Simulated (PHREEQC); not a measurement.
Part of a PHREEQC output (Pitzer model, pitzer.dat) (species under 1e-09 mol/kgw left out):

```
Initial solution 1.

-----------------------------Solution composition------------------------------

	Elements           Molality       Moles

	Cl                2.310e+00   2.310e+00
	Na                9.300e-01   9.300e-01
	S(6)              2.100e-01   2.100e-01

----------------------------Description of solution----------------------------

                                       pH  =  -0.491      Charge balance
                                       pe  =   4.000
    Specific Conductance (µS/cm,  40°C)  = 522600
                        Density (g/cm³)  =   1.05912
                               Volume (L)  =   1.06245
                        Activity of water  =   0.897
                 Ionic strength (mol/kgw)  =   2.584e+00
                       Mass of water (kg)  =   1.000e+00
                 Total alkalinity (eq/kg)  =  -1.800e+00
                       Temperature (°C)  =  40.00
                  Electrical balance (eq)  =   2.555e-11
 Percent error, 100*(Cat-|An|)/(Cat+|An|)  =   0.00
                               Iterations  =  22
                         Gamma iterations  =   5
                      Osmotic coefficient  =   1.18497
                         Density of water  =   0.99221
                                  Total H  = 1.128124e+02
                                  Total O  = 5.634622e+01

----------------------------Distribution of species----------------------------

                                                    MacInnes  MacInnes
                                MacInnes       Log       Log       Log    mole V
   Species          Molality    Activity  Molality  Activity     Gamma  cm³/mol

   H+              1.622e+00   3.098e+00     0.210     0.491     0.281      0.00
   H2O             5.551e+01   8.974e-01     1.744    -0.047     0.000     18.16
Cl            2.310e+00
   Cl-             2.310e+00   1.337e+00     0.364     0.126    -0.237     19.75
Na            9.300e-01
   Na+             9.300e-01   1.138e+00    -0.032     0.056     0.088      0.75
S(6)          2.100e-01
   HSO4-           1.778e-01   1.242e-01    -0.750    -0.906    -0.156     42.40
   SO4-2           3.225e-02   2.744e-04    -1.492    -3.562    -2.070     22.98

------------------------------Saturation indices-------------------------------

  Phase               SI** log IAP   log K(313 K,   1 atm)

  H2O(g)           -1.19     -0.05    1.14  H2O
  Halite           -1.42      0.18    1.61  NaCl
  Mirabilite       -3.25     -3.92   -0.67  Na2SO4:10H2O
  Thenardite       -3.08     -3.45   -0.37  Na2SO4

**For a gas, SI = log10(fugacity). Fugacity = pressure * phi / 1 atm.
  For ideal gases, phi = 1.
```

Question: What share of the S does its main species hold, and what mean charge does dissolved S carry?

Answer: HSO4- holds 85 % of the S; over all its species the charge per S is -1.15.

No solid was allowed to form. Complexes and solids missing from the database can't appear. In brines, pH and single-ion activities rest on the MacInnes convention. Constants without temperature data keep their 25 °C values here. Rows of some solids may be left out of the saturation table. The pe isn't typed and stays at its default of 4, so the indices of metals, sulfur and redox gases mean little. Solids whose constants lack an enthalpy keep their 25 °C log K in the table.
